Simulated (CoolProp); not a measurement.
CHF3 (R23) at 293.15 K and 1.11 MPa is compressed adiabatically to 8.07 MPa with isentropic efficiency 0.9. Each further row changes one setting.

Model: reference Helmholtz-energy equation of state, Penoncello 2003, in CoolProp.

| case | work (kJ/kg) | final temperature (K) | final density (kg/m³) |
|---|---|---|---|
| as stated | 79.1 | 421.8 | 192 |
| efficiency 1 | 71.2 | 414.9 | 198 |
| efficiency 0.65 | 110 | 448.9 | 172 |
